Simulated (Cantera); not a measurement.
A closed system holds: 1 mol CHF3, 0.21 mol HCl, 11 mol H2, equilibrated at 2025 °C and 13.5 Torr.

Method: chemical equilibrium by Gibbs-energy minimisation in Cantera with the NASA 1993 tables (ideal gas, pure condensed phases). Candidate condensed phases: C, C6H6, C7H8, C8H18; 118 gas species. Kinetics and transport are ignored.

Base state: H2 0.702, HF 0.220, H 0.0598, HCl 0.0145, C2H2 (acetylene) 0.00300, Cl 0.000892, F 2.22e-5, C2H 1.15e-5 (mole fractions); condensed: C(graphite).

What changes in the equilibrium state with this change: pressure from 13.5 Torr to 4.50 Torr?


```tsv
species	before	after
H2	0.702	0.666
HF	0.220	0.215
H	0.0598	0.101
HCl	0.0145	0.0136
F	2.22e-5	3.86e-5
C2H	1.15e-5	1.94e-5
C(graphite), mol	0.917	0.920
```
